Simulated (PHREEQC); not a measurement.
Predominance of As at 25 °C: total As 4e-08 mol/kgw, Cl 0.00025, in an inert sodium salt; pH is set by adding NaOH or an inert acid, and the ionic strength runs from 0.011 to 0.15 mol/kgw over the map. No CO2 enters from the air. The second axis is pe, inside the stability field of water, with full redox equilibrium. The run lets Arsenolite, As_native precipitate or redissolve, and no other solid.  Each point names the form that holds most of the As.

Equilibrium calculation in PHREEQC: ion-association model, wateq4f.dat.

Question: Which form predominates at each of these points? (1) pH 13, pe 3.5 (Eh 0.21 V); (2) pH 13, pe 0.5 (Eh 0.03 V); (3) pH 5, pe 14 (Eh 0.83 V); (4) pH 5, pe -1 (Eh -0.06 V); (5) pH 4, pe 12.5 (Eh 0.74 V); (6) pH 10, pe -2.5 (Eh -0.15 V); (7) pH 9, pe -1 (Eh -0.06 V).

Answer: (1) AsO4-3; (2) AsO4-3; (3) H2AsO4-; (4) H3AsO3 (aq); (5) H2AsO4-; (6) HAsO4-2; (7) HAsO4-2.

Phases and species missing from the database can't appear, and slow reactions may keep a real system off this map.  Bromine and chlorine redox is not in the database.
